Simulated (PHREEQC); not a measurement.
PHREEQC input (Pitzer model, pitzer.dat):

```
SOLUTION 1
  temp 25
  units mol/kgw
  pH 7 charge
  Br 0.097
  Cl 0.00086
  Fe 0.00043
  K 0.074
END
```

Output (species under 1e-10 mol/kgw left out):

```
Initial solution 1.

-----------------------------Solution composition------------------------------

	Elements           Molality       Moles

	Br                9.700e-02   9.700e-02
	Cl                8.600e-04   8.600e-04
	Fe                4.300e-04   4.300e-04
	K                 7.400e-02   7.400e-02

----------------------------Description of solution----------------------------

                                       pH  =   1.728      Charge balance
                                       pe  =   4.000
    Specific Conductance (µS/cm,  25°C)  = 17456
                        Density (g/cm³)  =   1.00462
                               Volume (L)  =   1.00607
                        Activity of water  =   0.997
                 Ionic strength (mol/kgw)  =   9.829e-02
                       Mass of water (kg)  =   1.000e+00
                 Total alkalinity (eq/kg)  =  -2.300e-02
                       Temperature (°C)  =  25.00
                  Electrical balance (eq)  =  -5.116e-15
 Percent error, 100*(Cat-|An|)/(Cat+|An|)  =  -0.00
                               Iterations  =  12
                         Gamma iterations  =   3
                      Osmotic coefficient  =   0.93207
                         Density of water  =   0.99704
                                  Total H  = 1.110354e+02
                                  Total O  = 5.550622e+01

----------------------------Distribution of species----------------------------

                                                    MacInnes  MacInnes
                                MacInnes       Log       Log       Log    mole V
   Species          Molality    Activity  Molality  Activity     Gamma  cm³/mol

   H+              2.300e-02   1.870e-02    -1.638    -1.728    -0.090      0.00
   H2O             5.551e+01   9.967e-01     1.744    -0.001     0.000     18.07
Br            9.700e-02
   Br-             9.700e-02   7.485e-02    -1.013    -1.126    -0.113     24.92
Cl            8.600e-04
   Cl-             8.600e-04   6.614e-04    -3.066    -3.180    -0.114     18.34
Fe            4.300e-04
   Fe+2            4.300e-04   1.215e-04    -3.367    -3.915    -0.549    -21.47
K             7.400e-02
   K+              7.400e-02   5.750e-02    -1.131    -1.240    -0.110      9.24

------------------------------Saturation indices-------------------------------

  Phase               SI** log IAP   log K(298 K,   1 atm)

  H2O(g)           -1.50     -0.00    1.50  H2O
  Sylvite          -5.32     -4.42    0.90  KCl

**For a gas, SI = log10(fugacity). Fugacity = pressure * phi / 1 atm.
  For ideal gases, phi = 1.
```

No solid was allowed to form. Species that the database lacks are ignored. Rows of some solids may be left out of the saturation table. The pe isn't typed and stays at its default of 4, so the indices of metals, sulfur and redox gases mean little.
